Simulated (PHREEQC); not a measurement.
## Buffer

Solution (20 °C): 0.22 mol/kgw NaHSO4, 0.24 mol/kgw Na2CO3 and 0.021 mol/kgw KCl. Closed to the air; pH follows from the charge balance.

Equilibrium calculation in PHREEQC: ion-association model, phreeqc.dat.

Q: Give the saturation index SI = log(IAP/K) of Sylvite (KCl), Halite (NaCl), before anything precipitates. Which could form?

A: Sylvite -4.70; Halite -3.82. All of them are undersaturated. (pH 8.47.)

The ionic strength is past about 0.7 mol/kgw, beyond the range of this activity model, so the values are rough.

A positive SI says that a solid can form, not how fast.
